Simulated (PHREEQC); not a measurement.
Part of a PHREEQC output (ion-association model, phreeqc.dat) (species under 1e-09 mol/kgw left out):

```
Initial solution 1.

-----------------------------Solution composition------------------------------

	Elements           Molality       Moles

	P                 9.700e-04   9.700e-04
	S(6)              2.100e-05   2.100e-05
	Si                3.000e-05   3.000e-05

----------------------------Description of solution----------------------------

                                       pH  =   3.049      Charge balance
                                       pe  =   4.000
    Specific Conductance (µS/cm,   6°C)  = 207
                        Density (g/cm³)  =   1.00001
                               Volume (L)  =   1.00009
                        Activity of water  =   1.000
                 Ionic strength (mol/kgw)  =   9.432e-04
                       Mass of water (kg)  =   1.000e+00
                 Total alkalinity (eq/kg)  =  -1.012e-03
                       Temperature (°C)  =   5.70
                  Electrical balance (eq)  =   5.760e-19
 Percent error, 100*(Cat-|An|)/(Cat+|An|)  =   0.00
                               Iterations  =   8
                                  Total H  = 1.110155e+02
                                  Total O  = 5.551030e+01

----------------------------Distribution of species----------------------------

                                               Log       Log       Log    mole V
   Species          Molality    Activity  Molality  Activity     Gamma  cm³/mol

   H+              9.232e-04   8.940e-04    -3.035    -3.049    -0.014      0.00
   H2O             5.551e+01   1.000e+00     1.744    -0.000     0.000     18.02
P             9.700e-04
   H2PO4-          8.821e-04   8.533e-04    -3.054    -3.069    -0.014     33.60
   H3PO4           8.781e-05   8.783e-05    -4.056    -4.056     0.000     45.97
   HPO4-2          6.032e-08   5.279e-08    -7.220    -7.277    -0.058      7.01
S(6)          2.100e-05
   SO4-2           1.993e-05   1.744e-05    -4.700    -4.758    -0.058     10.50
   HSO4-           1.067e-06   1.032e-06    -5.972    -5.986    -0.015     38.31
Si            3.000e-05
   H4SiO4          3.000e-05   3.001e-05    -4.523    -4.523     0.000     54.29

------------------------------Saturation indices-------------------------------

  Phase               SI** log IAP   log K(278 K,   1 atm)

  Chalcedony       -0.73     -4.52   -3.79  SiO2
  H2(g)           -14.12    -17.16   -3.04  H2
  H2O(g)           -2.04     -0.00    2.04  H2O
  O2(g)           -62.00    -64.72   -2.72  O2
  Quartz           -0.24     -4.52   -4.28  SiO2
  SiO2(a)          -1.64     -4.52   -2.88  SiO2

**For a gas, SI = log10(fugacity). Fugacity = pressure * phi / 1 atm.
  For ideal gases, phi = 1.
```

Problem. What share of the S does its main species hold, and what mean charge does dissolved S carry?

Solution. SO4-2 holds 95 % of the S; over all its species the charge per S is -1.95.

No solid was allowed to form. Away from 25 °C the constants follow the database's enthalpies or fits; those with neither stay at their 25 °C values. Rows of some solids may be left out of the saturation table. The pe isn't typed and stays at its default of 4, so the indices of metals, sulfur and redox gases mean little. Solids whose constants lack an enthalpy keep their 25 °C log K in the table.
